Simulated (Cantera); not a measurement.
A perfectly stirred reactor is fed with CH₄ : H₂O = 1 : 4 (molar parts), at 16500 Torr; it is held at 1375 K, and followed from long to short residence time.

Model: GRI-Mech 3.0 (53 species, 325 reactions), integrated in Cantera. The pressure lies above the range GRI-Mech 3.0 was tuned for (to about 10 atm).

x: mole fraction; the columns are a selection and need not sum to one.

```json
[
 {"τ (s)": "0.30", "x CH₄": "0.175", "x H₂O": "0.785", "x HO₂": "<1e-12", "x CH₂CO": "[?]", "x CH₃": "7.00e-6", "x O": "<1e-12", "x H₂O₂": "<1e-12"},
 {"τ (s)": "0.087", "x CH₄": "0.191", "x H₂O": "0.795", "x HO₂": "<1e-12", "x CH₂CO": "[?]", "x CH₃": "7.59e-6", "x O": "<1e-12", "x H₂O₂": "<1e-12"},
 {"τ (s)": "0.025", "x CH₄": "0.197", "x H₂O": "0.799", "x HO₂": "<1e-12", "x CH₂CO": "[?]", "x CH₃": "7.68e-6", "x O": "<1e-12", "x H₂O₂": "<1e-12"},
 {"τ (s)": "0.0071", "x CH₄": "0.199", "x H₂O": "0.800", "x HO₂": "<1e-12", "x CH₂CO": "[?]", "x CH₃": "7.01e-6", "x O": "<1e-12", "x H₂O₂": "<1e-12"},
 {"τ (s)": "0.0020", "x CH₄": "0.200", "x H₂O": "0.800", "x HO₂": "<1e-12", "x CH₂CO": "1.01e-10", "x CH₃": "6.05e-6", "x O": "<1e-12", "x H₂O₂": "<1e-12"},
 {"τ (s)": "0.00058", "x CH₄": "0.200", "x H₂O": "0.800", "x HO₂": "<1e-12", "x CH₂CO": "1.04e-12", "x CH₃": "5.38e-6", "x O": "<1e-12", "x H₂O₂": "<1e-12"},
 {"τ (s)": "0.00017", "x CH₄": "0.200", "x H₂O": "0.800", "x HO₂": "<1e-12", "x CH₂CO": "<1e-12", "x CH₃": "4.63e-6", "x O": "<1e-12", "x H₂O₂": "<1e-12"}
]
```

Problem. Some entries are withheld; supply them.

Solution. 
- 0.30, x CH₂CO: 5.61e-6
- 0.087, x CH₂CO: 2.01e-6
- 0.025, x CH₂CO: 2.25e-7
- 0.0071, x CH₂CO: 7.56e-9
